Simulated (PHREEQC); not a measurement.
PHREEQC input (ion-association model, phreeqc.dat):

```
SOLUTION 1
  temp 25
  units mol/kgw
  pH 7 charge
  S(6) 0.09023
  Zn 0.073
  Mn(2) 0.00023
  Cl 0.015
  Pb 0.0075
END
```

Output (species under 1e-10 mol/kgw left out):

```
Initial solution 1.

-----------------------------Solution composition------------------------------

	Elements           Molality       Moles

	Cl                1.500e-02   1.500e-02
	Mn(2)             2.300e-04   2.300e-04
	Pb                7.500e-03   7.500e-03
	S(6)              9.023e-02   9.023e-02
	Zn                7.300e-02   7.300e-02

----------------------------Description of solution----------------------------

                                       pH  =   1.855      Charge balance
                                       pe  =   4.000
    Specific Conductance (µS/cm,  25°C)  = 12421
                        Density (g/cm³)  =   1.01169
                               Volume (L)  =   1.00384
                        Activity of water  =   0.997
                 Ionic strength (mol/kgw)  =   1.859e-01
                       Mass of water (kg)  =   1.000e+00
                 Total alkalinity (eq/kg)  =  -3.400e-02
                       Temperature (°C)  =  25.00
                  Electrical balance (eq)  =  -3.230e-13
 Percent error, 100*(Cat-|An|)/(Cat+|An|)  =  -0.00
                               Iterations  =  11
                                  Total H  = 1.110464e+02
                                  Total O  = 5.586714e+01

----------------------------Distribution of species----------------------------

                                               Log       Log       Log    mole V
   Species          Molality    Activity  Molality  Activity     Gamma  cm³/mol

   H+              1.745e-02   1.397e-02    -1.758    -1.855    -0.097      0.00
   H2O             5.551e+01   9.973e-01     1.744    -0.001     0.000     18.07
Cl            1.500e-02
   Cl-             1.408e-02   1.015e-02    -1.851    -1.993    -0.142     18.44
   ZnCl+           4.699e-04   3.401e-04    -3.328    -3.468    -0.140    -14.33
   PbCl+           4.297e-04   3.221e-04    -3.367    -3.492    -0.125      8.14
   PbCl2           4.965e-06   5.182e-06    -5.304    -5.286     0.019     34.97
   ZnCl2           3.464e-06   3.616e-06    -5.460    -5.442     0.019    102.03
   MnCl+           2.781e-06   2.068e-06    -5.556    -5.684    -0.129     -2.88
   ZnCl3-          5.690e-08   4.118e-08    -7.245    -7.385    -0.140     15.92
   PbCl3-          5.575e-08   4.179e-08    -7.254    -7.379    -0.125     66.33
   MnCl2           8.779e-09   9.163e-09    -8.057    -8.038     0.019     85.89
   ZnCl4-2         6.858e-10   2.095e-10    -9.164    -9.679    -0.515    147.27
   PbCl4-2         6.433e-10   2.030e-10    -9.192    -9.692    -0.501    102.85
   ZnOHCl          2.862e-10   2.987e-10    -9.543    -9.525     0.019     (0)
Mn(2)         2.300e-04
   Mn+2            1.494e-04   5.000e-05    -3.826    -4.301    -0.476    -17.61
   MnSO4           7.777e-05   8.117e-05    -4.109    -4.091     0.019     22.54
   MnCl+           2.781e-06   2.068e-06    -5.556    -5.684    -0.129     -2.88
   MnCl2           8.779e-09   9.163e-09    -8.057    -8.038     0.019     85.89
Pb            7.500e-03
   PbSO4           3.920e-03   4.091e-03    -2.407    -2.388     0.019     (0)
   Pb+2            2.525e-03   7.969e-04    -2.598    -3.099    -0.501    -14.66
   Pb(SO4)2-2      6.210e-04   1.960e-04    -3.207    -3.708    -0.501     (0)
   PbCl+           4.297e-04   3.221e-04    -3.367    -3.492    -0.125      8.14
   PbCl2           4.965e-06   5.182e-06    -5.304    -5.286     0.019     34.97
   PbCl3-          5.575e-08   4.179e-08    -7.254    -7.379    -0.125     66.33
   PbOH+           1.480e-09   1.109e-09    -8.830    -8.955    -0.125     (0)
   PbCl4-2         6.433e-10   2.030e-10    -9.192    -9.692    -0.501    102.85
   Pb2OH+3         2.650e-10   1.979e-11    -9.577   -10.704    -1.127     (0)
S(6)          9.023e-02
   SO4-2           3.040e-02   9.129e-03    -1.517    -2.040    -0.522     16.02
   ZnSO4           2.552e-02   2.664e-02    -1.593    -1.574     0.019     21.71
   HSO4-           1.655e-02   1.240e-02    -1.781    -1.907    -0.125     40.64
   Zn(SO4)2-2      6.263e-03   1.977e-03    -2.203    -2.704    -0.501    -10.25
   PbSO4           3.920e-03   4.091e-03    -2.407    -2.388     0.019     (0)
   Pb(SO4)2-2      6.210e-04   1.960e-04    -3.207    -3.708    -0.501     (0)
   MnSO4           7.777e-05   8.117e-05    -4.109    -4.091     0.019     22.54
Zn            7.300e-02
   Zn+2            4.074e-02   1.245e-02    -1.390    -1.905    -0.515    -24.51
   ZnSO4           2.552e-02   2.664e-02    -1.593    -1.574     0.019     21.71
   Zn(SO4)2-2      6.263e-03   1.977e-03    -2.203    -2.704    -0.501    -10.25
   ZnCl+           4.699e-04   3.401e-04    -3.328    -3.468    -0.140    -14.33
   ZnCl2           3.464e-06   3.616e-06    -5.460    -5.442     0.019    102.03
   ZnCl3-          5.690e-08   4.118e-08    -7.245    -7.385    -0.140     15.92
   ZnOH+           1.300e-09   9.742e-10    -8.886    -9.011    -0.125     (0)
   ZnCl4-2         6.858e-10   2.095e-10    -9.164    -9.679    -0.515    147.27
   ZnOHCl          2.862e-10   2.987e-10    -9.543    -9.525     0.019     (0)

------------------------------Saturation indices-------------------------------

  Phase               SI** log IAP   log K(298 K,   1 atm)

  Anglesite         2.65     -5.14   -7.79  PbSO4
  H2(g)           -11.76    -14.86   -3.10  H2
  H2O(g)           -1.50     -0.00    1.50  H2O
  Hausmannite     -51.10      9.93   61.03  Mn3O4
  Manganite       -20.08      5.26   25.34  MnOOH
  O2(g)           -59.77    -62.66   -2.89  O2
  Pb(OH)2          -7.54      0.61    8.15  Pb(OH)2
  Pyrochroite     -15.79     -0.59   15.20  Mn(OH)2
  Pyrolusite      -30.27     11.11   41.38  MnO2:H2O
  Zn(OH)2(e)       -9.70      1.80   11.50  Zn(OH)2

**For a gas, SI = log10(fugacity). Fugacity = pressure * phi / 1 atm.
  For ideal gases, phi = 1.
```

No solid was allowed to form. Saturation is exceeded, for instance for Anglesite; the values hold only as long as no solid forms. Rows of some solids may be left out of the saturation table. The pe isn't typed and stays at its default of 4, so the indices of metals, sulfur and redox gases mean little. The printed conductance leaves out ions that have no diffusion coefficient in the database.
